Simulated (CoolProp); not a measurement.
A single-stage vapour-compression cycle with the fluid: evaporating at 287.15 K (dew point), condensing at 350.15 K (bubble point), superheat 2 K, subcooling 2 K, compressor efficiency 0.9, no pressure losses. The same conditions are run with several fluids, on thermodynamics alone (safety and materials aside).

Values from CoolProp's reference Helmholtz-energy equation of state of each fluid (propyne: Polt 1992; sulfur dioxide: Gao 2016; R142b: Lemmon 2006; isopentane: Lemmon 2006; n-pentane: Thol 2019; tetrahydrofuran: Fiedler 2023). The equations of Platzer and Polt are older, rougher fits.

```csv
fluid,cooling COP,pressure ratio,discharge temperature (K),refrigerating effect (kJ/kg),volumetric capacity (kJ/m³)
propyne,3.10,5.03,374.4,326,2490
sulfur dioxide,3.22,6.28,433.3,281,2110
R142b,2.95,5.45,356.6,127,1360
isopentane,2.97,6.95,350.1,211,400
n-pentane,3.04,7.64,350.1,231,316
tetrahydrofuran,3.48,11.0,374.5,346,136
```

The compression ends wet for: isopentane; n-pentane.
